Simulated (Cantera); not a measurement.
Input (Python, Cantera) and output of one run.

```python
import numpy as np
import cantera as ct

gas_names = """
    O2 CL2
""".split()
cond_names = """
    Ca(a) CaCL2(s) CaO(s)
""".split()


# ... load() reads the species with a 1 bar reference pressure and builds the phases ...
species = {s.name: s for s in load("nasa_gas.yaml", gas_names) + load("nasa_condensed.yaml", cond_names)}
T = 700
g = {n: (s.thermo.h(T) - T * s.thermo.s(T)) / (ct.gas_constant * T * np.log(10)) for n, s in species.items()}
valid = cond_names  # the entries whose range holds T


def stable(la, lb):
    # potentials (over RT ln 10) of the two non-metals from log10 p(O2) and log10 p(CL2) in bar
    mu = {}
    mu["O"] = (g["O2"] + la) / 2
    mu["Cl"] = (g["CL2"] + lb) / 2
    cost = {}
    for n in valid:
        c = species[n].composition
        cost[n] = (g[n] - sum(c.get(e, 0) * m for e, m in mu.items())) / c["Ca"]
    return min(cost, key=cost.get)


results = []
for lb in [0, -3.3, -6.7, -10, -13.3, -16.7, -20, -23.3, -26.7, -30]:
    row = [stable(la, lb) for la in [-55, -52.6, -50.2, -47.8, -45.4, -43, -40.7, -38.3, -35.9, -33.5, -31.1, -28.7, -26.3, -23.9, -21.5, -19.1, -16.7, -14.3, -12, -9.6, -7.2, -4.8, -2.4, 0]]
    results.append(row)
    print(f"{lb:6.1f}  " + " ".join(f"{valid.index(n):x}" for n in row))
print("key: " + ", ".join(f"{i:x} {n}" for i, n in enumerate(valid)))
```

It prints:

```
   0.0  1 1 1 1 1 1 1 1 1 1 1 1 1 1 1 1 1 1 1 1 1 1 1 1
  -3.3  1 1 1 1 1 1 1 1 1 1 1 1 1 1 1 1 1 1 1 1 1 1 1 1
  -6.7  1 1 1 1 1 1 1 1 1 1 1 1 1 1 1 1 1 1 1 1 1 1 1 1
 -10.0  1 1 1 1 1 1 1 1 1 1 1 1 1 1 1 1 1 1 1 1 1 1 1 2
 -13.3  1 1 1 1 1 1 1 1 1 1 1 1 1 1 1 1 1 1 1 1 2 2 2 2
 -16.7  1 1 1 1 1 1 1 1 1 1 1 1 1 1 1 1 1 2 2 2 2 2 2 2
 -20.0  1 1 1 1 1 1 1 1 1 1 1 1 1 1 1 2 2 2 2 2 2 2 2 2
 -23.3  1 1 1 1 1 1 1 1 1 1 1 1 2 2 2 2 2 2 2 2 2 2 2 2
 -26.7  1 1 1 1 1 1 1 1 1 2 2 2 2 2 2 2 2 2 2 2 2 2 2 2
 -30.0  1 1 1 1 1 1 2 2 2 2 2 2 2 2 2 2 2 2 2 2 2 2 2 2
key: 0 Ca(a), 1 CaCL2(s), 2 CaO(s)
```

Source: NASA polynomial tables (part measured, part estimated), evaluated in Cantera. Not in the tables: oxide halides.
